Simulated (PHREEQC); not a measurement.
PHREEQC input (ion-association model, wateq4f.dat):

```
SOLUTION_SPECIES
  PO4-3 + 3H+ = H3PO4  # constants of phreeqc.dat
    -log_k 21.721
    -delta_h -10.1 kJ
SOLUTION 1
  temp 72
  units mol/kgw
  pH 7 charge
  F 0.66504
  N(-3) 0.27
  Si 0.00084
  P 0.39
END
```

Output (species under 1e-10 mol/kgw left out):

```
Initial solution 1.

-----------------------------Solution composition------------------------------

	Elements           Molality       Moles

	F                 6.650e-01   6.650e-01
	N(-3)             2.700e-01   2.700e-01
	P                 3.900e-01   3.900e-01
	Si                8.400e-04   8.400e-04

----------------------------Description of solution----------------------------

                                       pH  =   2.212      Charge balance
                                       pe  =   4.000
                        Activity of water  =   0.979
                 Ionic strength (mol/kgw)  =   2.788e-01
                       Mass of water (kg)  =   1.000e+00
                 Total alkalinity (eq/kg)  =  -7.850e-01
                       Temperature (°C)  =  72.00
                  Electrical balance (eq)  =  -6.275e-16
 Percent error, 100*(Cat-|An|)/(Cat+|An|)  =  -0.00
                               Iterations  =  18
                                  Total H  = 1.136541e+02
                                  Total O  = 5.706622e+01

----------------------------Distribution of species----------------------------

                                               Log       Log       Log    mole V
   Species          Molality    Activity  Molality  Activity     Gamma  cm³/mol

   H+              7.979e-03   6.139e-03    -2.098    -2.212    -0.114      0.00
   H2O             5.551e+01   9.794e-01     1.744    -0.009     0.000     18.45
F             6.650e-01
   HF              3.934e-01   4.195e-01    -0.405    -0.377     0.028     (0)
   H2F2            6.869e-02   7.324e-02    -1.163    -1.135     0.028     (0)
   HF2-            5.073e-02   3.333e-02    -1.295    -1.477    -0.182     (0)
   F-              2.772e-02   1.821e-02    -1.557    -1.740    -0.182     (0)
   SiF6-2          8.400e-04   1.983e-04    -3.076    -3.703    -0.627     (0)
N(-3)         2.700e-01
   NH4+            2.700e-01   1.925e-01    -0.569    -0.715    -0.147     (0)
   NH3             3.089e-07   3.089e-07    -6.510    -6.510     0.000     (0)
P             3.900e-01
   H2PO4-          1.978e-01   1.397e-01    -0.704    -0.855    -0.151     (0)
   H3PO4           1.922e-01   2.049e-01    -0.716    -0.688     0.028     (0)
   HPO4-2          7.514e-06   1.774e-06    -5.124    -5.751    -0.627     (0)
Si            8.400e-04
   SiF6-2          8.400e-04   1.983e-04    -3.076    -3.703    -0.627     (0)

------------------------------Saturation indices-------------------------------

  Phase               SI** log IAP   log K(345 K,   1 atm)

  Chalcedony       -9.91    -12.99   -3.08  SiO2
  Cristobalite     -9.95    -12.99   -3.04  SiO2
  H2(g)           -12.42    -15.75   -3.33  H2
  H2O(g)           -0.47     -0.01    0.46  H2O
  NH3(g)           -7.46     -6.51    0.95  NH3
  O2(g)           -44.70    -47.80   -3.09  O2
  Quartz           -9.61    -12.99   -3.38  SiO2
  Silicagel       -10.42    -12.99   -2.57  SiO2
  SiO2(a)         -10.61    -12.99   -2.38  SiO2

**For a gas, SI = log10(fugacity). Fugacity = pressure * phi / 1 atm.
  For ideal gases, phi = 1.
```

This is a speciation only: nothing precipitates in the calculation. wateq4f.dat counts part of the HF as a dimer, H2F2, which phreeqc.dat doesn't know; its constant is uncertain. H3PO4, which wateq4f.dat lacks, is added to it with the constant of phreeqc.dat. Away from 25 °C the constants follow the database's enthalpies or fits; those with neither stay at their 25 °C values. SiF6-2 is the database's only silicon fluoride. Rows of some solids may be left out of the saturation table. The pe isn't typed and stays at its default of 4, so the indices of metals, sulfur and redox gases mean little. Solids whose constants lack an enthalpy keep their 25 °C log K in the table.
